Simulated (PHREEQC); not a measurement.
PHREEQC input (ion-association model, wateq4f.dat):

```
SOLUTION 1
  temp 25
  units mg/kgw
  pH 3.86
  pe 11.6
  Na 164 charge
  K 0.0665
  Ca 228
  Mg 72.5
  Cl 62.5
  S(6) 1140 as SO4
  Ba 2.75
  Ni 24.8
  Fe(3) 15.6
END
```

Output (species under 1e-12 mol/kgw left out):

```
Initial solution 1.

-----------------------------Solution composition------------------------------

	Elements           Molality       Moles

	Ba                2.002e-05   2.002e-05
	Ca                5.689e-03   5.689e-03
	Cl                1.763e-03   1.763e-03
	Fe(3)             2.793e-04   2.793e-04
	K                 1.701e-06   1.701e-06
	Mg                2.982e-03   2.982e-03
	Na                6.543e-03   6.543e-03  Charge balance
	Ni                4.224e-04   4.224e-04
	S(6)              1.187e-02   1.187e-02

----------------------------Description of solution----------------------------

                                       pH  =   3.860
                                       pe  =  11.600
                        Activity of water  =   1.000
                 Ionic strength (mol/kgw)  =   3.408e-02
                       Mass of water (kg)  =   1.000e+00
                 Total alkalinity (eq/kg)  =  -4.471e-04
                       Temperature (°C)  =  25.00
                  Electrical balance (eq)  =   1.594e-10
 Percent error, 100*(Cat-|An|)/(Cat+|An|)  =   0.00
                               Iterations  =   9
                                  Total H  = 1.110130e+02
                                  Total O  = 5.555403e+01

----------------------------Distribution of species----------------------------

                                               Log       Log       Log    mole V
   Species          Molality    Activity  Molality  Activity     Gamma  cm³/mol

   H+              1.588e-04   1.380e-04    -3.799    -3.860    -0.061      0.00
   OH-             8.669e-11   7.249e-11   -10.062   -10.140    -0.078     (0)
   H2O             5.551e+01   9.995e-01     1.744    -0.000     0.000     18.07
Ba            2.002e-05
   BaSO4           1.062e-05   1.070e-05    -4.974    -4.971     0.003     (0)
   Ba+2            9.405e-06   4.834e-06    -5.027    -5.316    -0.289     (0)
Ca            5.689e-03
   Ca+2            3.908e-03   2.035e-03    -2.408    -2.691    -0.283     (0)
   CaSO4           1.779e-03   1.793e-03    -2.750    -2.746     0.003     (0)
   CaHSO4+         1.721e-06   1.450e-06    -5.764    -5.839    -0.074     (0)
   CaOH+           2.867e-12   2.445e-12   -11.543   -11.612    -0.069     (0)
Cl            1.763e-03
   Cl-             1.762e-03   1.475e-03    -2.754    -2.831    -0.077     (0)
   NiCl+           6.537e-07   5.509e-07    -6.185    -6.259    -0.074     (0)
   FeCl+2          8.307e-08   4.270e-08    -7.081    -7.370    -0.289     (0)
   NiCl2           2.928e-09   2.951e-09    -8.533    -8.530     0.003     (0)
   FeCl2+          3.339e-10   2.814e-10    -9.476    -9.551    -0.074     (0)
Fe(3)         2.793e-04
   Fe(OH)2+        1.265e-04   1.074e-04    -3.898    -3.969    -0.071     (0)
   FeOH+2          8.717e-05   4.481e-05    -4.060    -4.349    -0.289     (0)
   FeSO4+          5.482e-05   4.642e-05    -4.261    -4.333    -0.072     (0)
   Fe(SO4)2-       5.322e-06   4.485e-06    -5.274    -5.348    -0.074     (0)
   Fe+3            3.387e-06   9.584e-07    -5.470    -6.018    -0.548     (0)
   Fe2(OH)2+4      8.337e-07   5.404e-08    -6.079    -7.267    -1.188     (0)
   Fe(OH)3         9.944e-08   1.002e-07    -7.002    -6.999     0.003     (0)
   Fe3(OH)4+5      8.722e-08   1.213e-09    -7.059    -8.916    -1.857     (0)
   FeCl+2          8.307e-08   4.270e-08    -7.081    -7.370    -0.289     (0)
   FeHSO4+2        3.400e-08   1.716e-08    -7.468    -7.766    -0.297     (0)
   FeCl2+          3.339e-10   2.814e-10    -9.476    -9.551    -0.074     (0)
K             1.701e-06
   K+              1.650e-06   1.382e-06    -5.782    -5.860    -0.077     (0)
   KSO4-           5.049e-08   4.288e-08    -7.297    -7.368    -0.071     (0)
Mg            2.982e-03
   Mg+2            1.931e-03   1.023e-03    -2.714    -2.990    -0.276     (0)
   MgSO4           1.051e-03   1.060e-03    -2.978    -2.975     0.003     (0)
   MgOH+           3.143e-11   2.691e-11   -10.503   -10.570    -0.068     (0)
Na            6.543e-03
   Na+             6.402e-03   5.408e-03    -2.194    -2.267    -0.073     (0)
   NaSO4-          1.410e-04   1.197e-04    -3.851    -3.922    -0.071     (0)
Ni            4.224e-04
   Ni+2            2.947e-04   1.487e-04    -3.531    -3.828    -0.297     (0)
   NiSO4           1.270e-04   1.280e-04    -3.896    -3.893     0.003     (0)
   NiCl+           6.537e-07   5.509e-07    -6.185    -6.259    -0.074     (0)
   Ni(SO4)2-2      6.020e-08   3.037e-08    -7.220    -7.517    -0.297     (0)
   NiCl2           2.928e-09   2.951e-09    -8.533    -8.530     0.003     (0)
   NiOH+           1.763e-10   1.486e-10    -9.754    -9.828    -0.074     (0)
S(6)          1.187e-02
   SO4-2           8.620e-03   4.417e-03    -2.064    -2.355    -0.290     (0)
   CaSO4           1.779e-03   1.793e-03    -2.750    -2.746     0.003     (0)
   MgSO4           1.051e-03   1.060e-03    -2.978    -2.975     0.003     (0)
   NaSO4-          1.410e-04   1.197e-04    -3.851    -3.922    -0.071     (0)
   NiSO4           1.270e-04   1.280e-04    -3.896    -3.893     0.003     (0)
   HSO4-           7.029e-05   5.928e-05    -4.153    -4.227    -0.074     (0)
   FeSO4+          5.482e-05   4.642e-05    -4.261    -4.333    -0.072     (0)
   BaSO4           1.062e-05   1.070e-05    -4.974    -4.971     0.003     (0)
   Fe(SO4)2-       5.322e-06   4.485e-06    -5.274    -5.348    -0.074     (0)
   CaHSO4+         1.721e-06   1.450e-06    -5.764    -5.839    -0.074     (0)
   Ni(SO4)2-2      6.020e-08   3.037e-08    -7.220    -7.517    -0.297     (0)
   KSO4-           5.049e-08   4.288e-08    -7.297    -7.368    -0.071     (0)
   FeHSO4+2        3.400e-08   1.716e-08    -7.468    -7.766    -0.297     (0)

------------------------------Saturation indices-------------------------------

  Phase               SI** log IAP   log K(298 K,   1 atm)

  Barite            2.30     -7.67   -9.97  BaSO4
  Brucite         -12.11      4.73   16.84  Mg(OH)2
  Bunsenite        -8.56      3.89   12.45  NiO
  Epsomite         -3.21     -5.35   -2.14  MgSO4:7H2O
  Fe(OH)2.7Cl.3     6.59      3.55   -3.04  Fe(OH)2.7Cl0.3
  Fe(OH)3(a)        0.67      5.56    4.89  Fe(OH)3
  Goethite          6.56      5.56   -1.00  FeOOH
  Gypsum           -0.47     -5.05   -4.58  CaSO4:2H2O
  H2(g)           -30.92    -34.07   -3.15  H2
  H2O(g)           -1.51     -0.00    1.51  H2O
  Halite           -6.68     -5.10    1.58  NaCl
  Hematite         15.13     11.12   -4.01  Fe2O3
  Jarosite(ss)      4.87     -4.96   -9.83  (K0.77Na0.03H0.2)Fe3(SO4)2(OH)6
  Jarosite-K        3.74     -5.47   -9.21  KFe3(SO4)2(OH)6
  Jarosite-Na       3.41     -1.87   -5.28  NaFe3(SO4)2(OH)6
  JarositeH         1.92     -3.47   -5.39  (H3O)Fe3(SO4)2(OH)6
  Maghemite         4.74     11.12    6.39  Fe2O3
  Mirabilite       -5.78     -6.89   -1.11  Na2SO4:10H2O
  Morenosite       -3.82     -6.18   -2.36  NiSO4:7H2O
  Ni(OH)2          -6.91      3.89   10.80  Ni(OH)2
  Ni4(OH)6SO4     -26.51      5.49   32.00  Ni4(OH)6SO4
  O2(g)           -21.35    -24.24   -2.89  O2
  Portlandite     -17.77      5.03   22.80  Ca(OH)2
  Retgersite       -4.14     -6.18   -2.04  NiSO4:6H2O
  Thenardite       -6.71     -6.89   -0.18  Na2SO4

**For a gas, SI = log10(fugacity). Fugacity = pressure * phi / 1 atm.
  For ideal gases, phi = 1.
```

This is a speciation only: nothing precipitates in the calculation. Examples of supersaturated solids here: Barite, Jarosite-K. Others may be too. Species that the database lacks are ignored. Rows of some solids may be left out of the saturation table.
